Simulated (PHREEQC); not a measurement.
Synthetic water in mmol/kgw, 25 °C, pH 6.78: Na 167; K 0.163; Ca 7.37; Mg 8.5; Cl 170; S(6) 15.7; Alkalinity (meq/kgw) 1.17e-06; Ba 0.02.

Cl is adjusted to close the charge balance.
Valence states are taken as typed.

All values are PHREEQC results (Pitzer model, pitzer.dat), not measurements.

Each row changes one thing in this solution. No solid was allowed to form.

```csv
case,HCO3- (mol/kgw),HSO4- (mol/kgw),CO2 (mol/kgw),MgOH+ (mol/kgw),CO3-2 (mol/kgw),MgCO3 (mol/kgw),SI of Gypsum (CaSO4:2H2O),SI of Barite (BaSO4)
as made,1.66e-7,6.56e-8,4.56e-8,2.56e-8,1.73e-10,7.27e-11,-0.65,+2.02
Alkalinity from 1.17e-06 to 3.51e-06 mmol/kgw,___,6.56e-8,___,2.56e-8,1.75e-10,7.37e-11,-0.65,+2.02
pH from 6.78 to 6.28 at the same alkalinity,___,___,7.44e-7,___,2.83e-10,1.19e-10,-0.65,+2.02
```

Problem. What belongs in the gaps?

Solution. 
- Alkalinity from 1.17e-06 to 3.51e-06 mmol/kgw, HCO3- (mol/kgw): 1.68e-7
- Alkalinity from 1.17e-06 to 3.51e-06 mmol/kgw, CO2 (mol/kgw): 4.62e-8
- pH from 6.78 to 6.28 at the same alkalinity, HCO3- (mol/kgw): 8.57e-7
- pH from 6.78 to 6.28 at the same alkalinity, HSO4- (mol/kgw): 2.07e-7
- pH from 6.78 to 6.28 at the same alkalinity, MgOH+ (mol/kgw): 8.09e-9

Some of these states are supersaturated (in Barite, for instance).
